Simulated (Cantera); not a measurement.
Feed: 1 mol acetone, 0.089 mol H₂O, 3.5 mol H₂, equilibrated at 1023 K and 1.00 bar.

These are equilibrium values from Cantera (NASA tables, ideal gas, pure condensed phases), not measurements of a reactor. Candidate condensed phases: C, C₆H₆, C₇H₈, C₈H₁₈, H₂O; 110 gas species. The feed counts by its element totals alone. Equilibrium is a limit: real reactors are often held back by kinetics, nucleation or transport.

Base state: H₂ 0.803, CO 0.117, CH₄ 0.0484, H₂O 0.0258, CO₂ 0.00493 (mole fractions); condensed: C(graphite).

Q: What changes in the equilibrium state with this change: H₂ from 3.5 to 73 mol?

A: 
```
species            before    after
----------------  -------  -------
H₂                  0.803    0.954
CH₄                0.0484   0.0310
CO                  0.117  0.00920
H₂O                0.0258  0.00529
CO₂               0.00493  6.67e-5
C(graphite), mol     1.79        0
```
